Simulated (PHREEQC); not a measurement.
Part of a PHREEQC output (ion-association model, wateq4f.dat) (species under 1e-09 mol/kgw left out):

```
Initial solution 1.

-----------------------------Solution composition------------------------------

	Elements           Molality       Moles

	Cl                8.600e-04   8.600e-04
	Na                4.000e-04   4.000e-04
	Ni                4.300e-04   4.300e-04
	S(6)              2.600e-02   2.600e-02
	Zn                2.600e-02   2.600e-02

----------------------------Description of solution----------------------------

                                       pH  =   7.517      Charge balance
                                       pe  =   4.000
                        Activity of water  =   0.999
                 Ionic strength (mol/kgw)  =   6.193e-02
                       Mass of water (kg)  =   1.000e+00
                 Total alkalinity (eq/kg)  =   4.000e-04
                       Temperature (°C)  =  20.00
                  Electrical balance (eq)  =   4.348e-13
 Percent error, 100*(Cat-|An|)/(Cat+|An|)  =   0.00
                               Iterations  =  14
                                  Total H  = 1.110128e+02
                                  Total O  = 5.561062e+01

----------------------------Distribution of species----------------------------

                                               Log       Log       Log    mole V
   Species          Molality    Activity  Molality  Activity     Gamma  cm³/mol

   OH-             2.793e-07   2.229e-07    -6.554    -6.652    -0.098     (0)
   H+              3.597e-08   3.044e-08    -7.444    -7.517    -0.073      0.00
   H2O             5.551e+01   9.993e-01     1.744    -0.000     0.000     18.05
Cl            8.600e-04
   Cl-             8.423e-04   6.737e-04    -3.075    -3.172    -0.097     (0)
   ZnCl+           1.248e-05   1.003e-05    -4.904    -4.999    -0.095     (0)
   ZnOHCl          4.997e-06   5.069e-06    -5.301    -5.295     0.006     (0)
   NiCl+           2.597e-07   2.104e-07    -6.586    -6.677    -0.091     (0)
   ZnCl2           6.833e-09   6.931e-09    -8.165    -8.159     0.006     (0)
Na            4.000e-04
   Na+             3.885e-04   3.156e-04    -3.411    -3.501    -0.090     (0)
   NaSO4-          1.151e-05   9.413e-06    -4.939    -5.026    -0.087     (0)
Ni            4.300e-04
   Ni+2            2.885e-04   1.243e-04    -3.540    -3.905    -0.366     (0)
   NiSO4           1.406e-04   1.426e-04    -3.852    -3.846     0.006     (0)
   NiOH+           4.864e-07   3.941e-07    -6.313    -6.404    -0.091     (0)
   NiCl+           2.597e-07   2.104e-07    -6.586    -6.677    -0.091     (0)
   Ni(SO4)2-2      1.141e-07   4.918e-08    -6.943    -7.308    -0.366     (0)
   Ni(OH)2         1.321e-08   1.340e-08    -7.879    -7.873     0.006     (0)
S(6)          2.600e-02
   SO4-2           1.408e-02   6.146e-03    -1.851    -2.211    -0.360     (0)
   ZnSO4           9.452e-03   9.588e-03    -2.024    -2.018     0.006     (0)
   Zn(SO4)2-2      1.156e-03   4.981e-04    -2.937    -3.303    -0.366     (0)
   NiSO4           1.406e-04   1.426e-04    -3.852    -3.846     0.006     (0)
   NaSO4-          1.151e-05   9.413e-06    -4.939    -5.026    -0.087     (0)
   Ni(SO4)2-2      1.141e-07   4.918e-08    -6.943    -7.308    -0.366     (0)
   HSO4-           2.020e-08   1.634e-08    -7.695    -7.787    -0.092     (0)
Zn            2.600e-02
   Zn+2            1.507e-02   6.921e-03    -1.822    -2.160    -0.338     (0)
   ZnSO4           9.452e-03   9.588e-03    -2.024    -2.018     0.006     (0)
   Zn(SO4)2-2      1.156e-03   4.981e-04    -2.937    -3.303    -0.366     (0)
   ZnOH+           2.091e-04   1.694e-04    -3.680    -3.771    -0.091     (0)
   Zn(OH)2         9.258e-05   9.391e-05    -4.033    -4.027     0.006     (0)
   ZnCl+           1.248e-05   1.003e-05    -4.904    -4.999    -0.095     (0)
   ZnOHCl          4.997e-06   5.069e-06    -5.301    -5.295     0.006     (0)
   Zn(OH)3-        1.203e-08   9.750e-09    -7.920    -8.011    -0.091     (0)
   ZnCl2           6.833e-09   6.931e-09    -8.165    -8.159     0.006     (0)

------------------------------Saturation indices-------------------------------

  Phase               SI** log IAP   log K(293 K,   1 atm)

  Bianchite        -2.61     -4.37   -1.76  ZnSO4:6H2O
  Bunsenite        -1.62     11.13   12.75  NiO
  Goslarite        -2.37     -4.37   -2.00  ZnSO4:7H2O
  H2(g)           -23.03    -26.16   -3.13  H2
  H2O(g)           -1.64     -0.00    1.64  H2O
  Halite           -8.24     -6.67    1.57  NaCl
  Mirabilite       -7.86     -9.22   -1.35  Na2SO4:10H2O
  Morenosite       -3.72     -6.12   -2.40  NiSO4:7H2O
  Ni(OH)2           0.71     11.13   10.42  Ni(OH)2
  Ni4(OH)6SO4      -4.74     27.26   32.00  Ni4(OH)6SO4
  O2(g)           -38.85    -41.70   -2.85  O2
  Retgersite       -4.06     -6.12   -2.05  NiSO4:6H2O
  Thenardite       -9.04     -9.21   -0.17  Na2SO4
  Zincite(c)        1.46     12.87   11.41  ZnO
  Zincosite        -7.62     -4.37    3.25  ZnSO4
  Zn(OH)2-a         0.42     12.87   12.45  Zn(OH)2
  Zn(OH)2-b         1.12     12.87   11.75  Zn(OH)2
  Zn(OH)2-c         0.67     12.87   12.20  Zn(OH)2
  Zn(OH)2-e         1.37     12.87   11.50  Zn(OH)2
  Zn(OH)2-g         1.16     12.87   11.71  Zn(OH)2
  Zn2(OH)2SO4       1.00      8.50    7.50  Zn2(OH)2SO4
  Zn2(OH)3Cl       -0.14     15.06   15.20  Zn2(OH)3Cl
  Zn3O(SO4)2      -15.66      4.13   19.80  ZnO:2ZnSO4
  Zn4(OH)6SO4       5.85     34.25   28.40  Zn4(OH)6SO4
  Zn5(OH)8Cl2       4.49     42.99   38.50  Zn5(OH)8Cl2
  ZnCl2           -15.75     -8.50    7.25  ZnCl2
  ZnMetal         -36.38    -10.16   26.22  Zn
  ZnO(a)            1.56     12.87   11.31  ZnO
  ZnSO4:H2O        -3.93     -4.37   -0.44  ZnSO4:H2O

**For a gas, SI = log10(fugacity). Fugacity = pressure * phi / 1 atm.
  For ideal gases, phi = 1.
```

### Question
What share of the Cl does its main species hold, and what mean charge does dissolved Cl carry?

### Answer
Cl- holds 98 % of the Cl; over all its species the charge per Cl is -0.96.

Precipitation was switched off in this run. Examples of supersaturated solids here: Zn4(OH)6SO4, Zn(OH)2-e. Others may be too. Complexes and solids missing from the database can't appear. Rows of some solids may be left out of the saturation table. The pe isn't typed and stays at its default of 4, so the indices of metals, sulfur and redox gases mean little.
